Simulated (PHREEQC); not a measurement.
Predominance of Fe at 40 °C: total Fe 0.0008 mol/kgw, in an inert sodium salt; pH is set by adding NaOH or an inert acid, and the ionic strength runs from 0.013 to 0.46 mol/kgw over the map. No CO2 enters from the air. The second axis is pe, inside the stability field of water, with full redox equilibrium. Solids allowed: Hematite, Magnetite. Others were left out.  Each point names the form that holds most of the Fe.

The numbers come from PHREEQC with the ion-association model, wateq4f.dat.

### Question
Which form predominates at each of these points? (1) pH 3, pe -1 (Eh -0.06 V); (2) pH 1, pe 2 (Eh 0.12 V); (3) pH 9, pe -7 (Eh -0.43 V); (4) pH 13, pe 6 (Eh 0.37 V); (5) pH 12, pe 0 (Eh 0.00 V).

### Answer
(1) Fe+2; (2) Fe+2; (3) Magnetite (solid); (4) Hematite (solid); (5) Hematite (solid).

Phases and species missing from the database can't appear, and slow reactions may keep a real system off this map. Constants without temperature data keep their 25 °C values here. Solid Fe(OH)2 and iron metal are not in the database.
